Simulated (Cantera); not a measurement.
Charge: 1 mol acetone, 2.2 mol H₂, 6.8 mol N₂, held at 2848 K and 2.90 mbar.

Method: chemical equilibrium by Gibbs-energy minimisation in Cantera with the NASA 1993 tables (ideal gas, pure condensed phases). Candidate condensed phases: C, C₆H₆, C₇H₈, C₈H₁₈, H₂O; 136 gas species. The feed counts by its element totals alone. The numbers say what is thermodynamically allowed, not how fast it happens.

Base state: H 0.442, N₂ 0.370, H₂ 0.0608, CO 0.0574, HCN 0.0224, C₃ 0.0186, CN 0.0144, C 0.00375 (mole fractions); condensed: gas only.

**Question.** What changes in the equilibrium state with this change: N₂ from 6.8 to 24 mol?

**Answer.** 
```
species             before     after
----------------  --------  --------
N₂                   0.370     0.669
H                    0.442     0.244
CO                  0.0574    0.0285
H₂                  0.0608    0.0185
C₃                  0.0186   0.00712
HCN                 0.0224    0.0121
CN                  0.0144    0.0141
C₄H₂               3.64e-5   3.07e-6
C₂H₂ (acetylene)   0.00230  0.000369
C₅                0.000203   4.11e-5
C₄                 3.92e-5   1.09e-5
```

**Question.** What changes in the equilibrium state with this change: pressure from 2.90 mbar to 1.33 mbar?

**Answer.** 
| species | before | after |
|---|---|---|
| H | 0.442 | 0.488 |
| N₂ | 0.370 | 0.359 |
| CO | 0.0574 | 0.0552 |
| H₂ | 0.0608 | 0.0340 |
| HCN | 0.0224 | 0.0131 |
| CN | 0.0144 | 0.0167 |
| C₃ | 0.0186 | 0.0203 |
| C₄H₂ | 3.64e-5 | 8.10e-6 |
| C₂H₂ (acetylene) | 0.00230 | 0.000813 |
